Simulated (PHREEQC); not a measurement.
PHREEQC input (ion-association model, phreeqc.dat):

```
SOLUTION 1
  temp 20
  units mol/kgw
  pH 7 charge
  F 0.06962
  N(-3) 0.00021
  Si 0.0047
  P 0.00016
END
```

Output (species under 1e-10 mol/kgw left out):

```
Initial solution 1.

-----------------------------Solution composition------------------------------

	Elements           Molality       Moles

	F                 6.962e-02   6.962e-02
	N(-3)             2.100e-04   2.100e-04
	P                 1.600e-04   1.600e-04
	Si                4.700e-03   4.700e-03

----------------------------Description of solution----------------------------

                                       pH  =   1.952      Charge balance
                                       pe  =   4.000
    Specific Conductance (µS/cm,  20°C)  = 3687
                        Density (g/cm³)  =   0.99905
                               Volume (L)  =   1.00248
                        Activity of water  =   0.999
                 Ionic strength (mol/kgw)  =   1.739e-02
                       Mass of water (kg)  =   1.000e+00
                 Total alkalinity (eq/kg)  =  -6.957e-02
                       Temperature (°C)  =  20.00
                  Electrical balance (eq)  =  -5.204e-18
 Percent error, 100*(Cat-|An|)/(Cat+|An|)  =  -0.00
                               Iterations  =  13
                                  Total H  = 1.110644e+02
                                  Total O  = 5.550686e+01

----------------------------Distribution of species----------------------------

                                               Log       Log       Log    mole V
   Species          Molality    Activity  Molality  Activity     Gamma  cm³/mol

   H+              1.248e-02   1.117e-02    -1.904    -1.952    -0.048      0.00
   H2O             5.551e+01   9.990e-01     1.744    -0.000     0.000     18.05
F             6.962e-02
   HF              3.780e-02   3.796e-02    -1.422    -1.421     0.002     12.26
   SiF6-2          4.700e-03   2.836e-03    -2.328    -2.547    -0.219     42.59
   F-              2.829e-03   2.476e-03    -2.548    -2.606    -0.058     -1.30
   HF2-            3.936e-04   3.458e-04    -3.405    -3.461    -0.056     21.90
N(-3)         2.100e-04
   NH4+            2.100e-04   1.828e-04    -3.678    -3.738    -0.060     17.87
P             1.600e-04
   H3PO4           9.225e-05   9.262e-05    -4.035    -4.033     0.002     47.12
   H2PO4-          6.775e-05   5.982e-05    -4.169    -4.223    -0.054     33.43
   HPO4-2          5.353e-10   3.230e-10    -9.271    -9.491    -0.219      7.21
Si            4.700e-03
   SiF6-2          4.700e-03   2.836e-03    -2.328    -2.547    -0.219     42.59
   H4SiO4          3.241e-10   3.255e-10    -9.489    -9.488     0.002     52.53

------------------------------Saturation indices-------------------------------

  Phase               SI** log IAP   log K(293 K,   1 atm)

  Chalcedony       -5.88     -9.49   -3.61  SiO2
  H2(g)           -11.94    -15.03   -3.09  H2
  H2O(g)           -1.63     -0.00    1.63  H2O
  NH3(g)          -13.09    -11.19    1.90  NH3
  O2(g)           -61.10    -63.96   -2.85  O2
  Quartz           -5.43     -9.49   -4.06  SiO2
  SiO2(a)          -6.73     -9.49   -2.75  SiO2

**For a gas, SI = log10(fugacity). Fugacity = pressure * phi / 1 atm.
  For ideal gases, phi = 1.
```

Precipitation was switched off in this run. SiF6-2 is the database's only silicon fluoride. Rows of some solids may be left out of the saturation table. The pe isn't typed and stays at its default of 4, so the indices of metals, sulfur and redox gases mean little. The printed conductance leaves out ions that have no diffusion coefficient in the database.
